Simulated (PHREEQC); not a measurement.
Predominance of Fe at 10 °C: total Fe 3e-05 mol/kgw, in an inert sodium salt; pH is set by adding NaOH or an inert acid, and the ionic strength runs from 0.10 to 0.23 mol/kgw over the map. No CO2 enters from the air. The second axis is pe, inside the stability field of water, with full redox equilibrium. The run lets Goethite, Magnetite precipitate or redissolve, and no other solid.  Each point names the form that holds most of the Fe.

Model: ion-association model, wateq4f.dat, run in PHREEQC.

Problem. At pe = -1, how does the predominant form change with pH (grid from 2 to 13, step 1)?

Solution. Fe+2 at pH 2 to 6; Magnetite (solid) at pH 7; Goethite (solid) at pH 8 to 13.

Problem. At pe = 3.5, how does the predominant form change with pH (grid from 1 to 13, step 1)?

Solution. Fe+2 at pH 1 to 4; Goethite (solid) at pH 5 to 13.

Phases and species missing from the database can't appear, and slow reactions may keep a real system off this map. Away from 25 °C the constants follow the database's enthalpies or fits; those with neither stay at their 25 °C values. Solid Fe(OH)2 and iron metal are not in the database.
